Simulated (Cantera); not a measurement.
A closed system holds: 1 mol Ti, 0.33 mol NH₃, equilibrated at 100 Torr.

Method: chemical equilibrium by Gibbs-energy minimisation in Cantera with the NASA 1993 tables (ideal gas, pure condensed phases). Candidate condensed phases: Ti, TiN; 10 gas species. Mutual solubility and eutectic melting of coexisting phases are not modelled. TiN: taken at fixed stoichiometry. Condensed phases not in the tables: Ti₂N, N, O or C dissolved in the metal. Equilibrium is a limit: real reactors are often held back by kinetics, nucleation or transport.

x: gas mole fraction; n: condensed amount in mol.

```json
[
 {"T (K)": "1523", "x H₂": "1.000", "x H": "6.33e-5", "x Ti": "1.41e-8", "x N₂": "<1e-12", "x NH₃": "4.77e-12", "n Ti(β)": "0.670", "n TiN(s)": "0.330", "n Ti(l)": "0"},
 {"T (K)": "1598", "x H₂": "1.000", "x H": "0.000146", "x Ti": "7.72e-8", "x N₂": "4.62e-12", "x NH₃": "1.34e-11", "n Ti(β)": "0.670", "n TiN(s)": "0.330", "n Ti(l)": "0"},
 {"T (K)": "1673", "x H₂": "1.000", "x H": "0.000312", "x Ti": "3.62e-7", "x N₂": "4.45e-11", "x NH₃": "3.45e-11", "n Ti(β)": "0.670", "n TiN(s)": "0.330", "n Ti(l)": "0"},
 {"T (K)": "1748", "x H₂": "0.999", "x H": "0.000626", "x Ti": "1.48e-6", "x N₂": "3.52e-10", "x NH₃": "8.16e-11", "n Ti(β)": "0.670", "n TiN(s)": "0.330", "n Ti(l)": "0"},
 {"T (K)": "1823", "x H₂": "0.999", "x H": "0.00119", "x Ti": "5.39e-6", "x N₂": "2.35e-9", "x NH₃": "1.80e-10", "n Ti(β)": "0.670", "n TiN(s)": "0.330", "n Ti(l)": "0"},
 {"T (K)": "1898", "x H₂": "0.998", "x H": "0.00214", "x Ti": "1.77e-5", "x N₂": "1.35e-8", "x NH₃": "3.71e-10", "n Ti(β)": "0.670", "n TiN(s)": "0.330", "n Ti(l)": "0"},
 {"T (K)": "1973", "x H₂": "0.996", "x H": "___", "x Ti": "___", "x N₂": "___", "x NH₃": "___", "n Ti(β)": "0", "n TiN(s)": "0.330", "n Ti(l)": "0.670"},
 {"T (K)": "2048", "x H₂": "0.994", "x H": "___", "x Ti": "___", "x N₂": "___", "x NH₃": "___", "n Ti(β)": "0", "n TiN(s)": "0.330", "n Ti(l)": "0.670"},
 {"T (K)": "2123", "x H₂": "0.990", "x H": "0.00978", "x Ti": "0.000341", "x N₂": "1.41e-6", "x NH₃": "2.58e-9", "n Ti(β)": "0", "n TiN(s)": "0.330", "n Ti(l)": "0.670"}
]
```

### Question
Complete the blanks.

### Answer

- 1973, x H: 0.00369
- 1973, x Ti: 5.20e-5
- 1973, x N₂: 6.94e-8
- 1973, x NH₃: 7.34e-10
- 2048, x H: 0.00611
- 2048, x Ti: 0.000138
- 2048, x N₂: 3.30e-7
- 2048, x NH₃: 1.41e-9
